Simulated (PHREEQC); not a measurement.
Part of a PHREEQC output (ion-association model, phreeqc.dat) (species under 1e-09 mol/kgw left out):

```
Initial solution 1.

-----------------------------Solution composition------------------------------

	Elements           Molality       Moles

	K                 1.140e-02   1.140e-02
	S(6)              5.700e-03   5.700e-03

----------------------------Description of solution----------------------------

                                       pH  =   7.054      Charge balance
                                       pe  =   4.000
    Specific Conductance (µS/cm,  25°C)  = 1491
                        Density (g/cm³)  =   0.99784
                               Volume (L)  =   1.00316
                        Activity of water  =   1.000
                 Ionic strength (mol/kgw)  =   1.659e-02
                       Mass of water (kg)  =   1.000e+00
                 Total alkalinity (eq/kg)  =   1.137e-17
                       Temperature (°C)  =  25.00
                  Electrical balance (eq)  =   3.009e-11
 Percent error, 100*(Cat-|An|)/(Cat+|An|)  =   0.00
                               Iterations  =   3
                                  Total H  = 1.110124e+02
                                  Total O  = 5.552902e+01

----------------------------Distribution of species----------------------------

                                               Log       Log       Log    mole V
   Species          Molality    Activity  Molality  Activity     Gamma  cm³/mol

   OH-             1.307e-07   1.146e-07    -6.884    -6.941    -0.057     -4.00
   H+              9.853e-08   8.831e-08    -7.006    -7.054    -0.048      0.00
   H2O             5.551e+01   9.997e-01     1.744    -0.000     0.000     18.07
K             1.140e-02
   K+              1.114e-02   9.774e-03    -1.953    -2.010    -0.057      9.09
   KSO4-           2.562e-04   2.265e-04    -3.591    -3.645    -0.053     34.20
S(6)          5.700e-03
   SO4-2           5.444e-03   3.299e-03    -2.264    -2.482    -0.218     14.88
   KSO4-           2.562e-04   2.265e-04    -3.591    -3.645    -0.053     34.20
   HSO4-           3.219e-08   2.832e-08    -7.492    -7.548    -0.056     40.37

------------------------------Saturation indices-------------------------------

  Phase               SI** log IAP   log K(298 K,   1 atm)

  H2(g)           -22.16    -25.26   -3.10  H2
  H2O(g)           -1.50     -0.00    1.50  H2O
  O2(g)           -38.97    -41.86   -2.89  O2

**For a gas, SI = log10(fugacity). Fugacity = pressure * phi / 1 atm.
  For ideal gases, phi = 1.
```

### Question
What share of the S does its main species hold, and what mean charge does dissolved S carry?

### Answer
SO4-2 holds 96 % of the S; over all its species the charge per S is -1.96.

This is a speciation only: nothing precipitates in the calculation. Rows of some solids may be left out of the saturation table. The pe isn't typed and stays at its default of 4, so the indices of metals, sulfur and redox gases mean little.
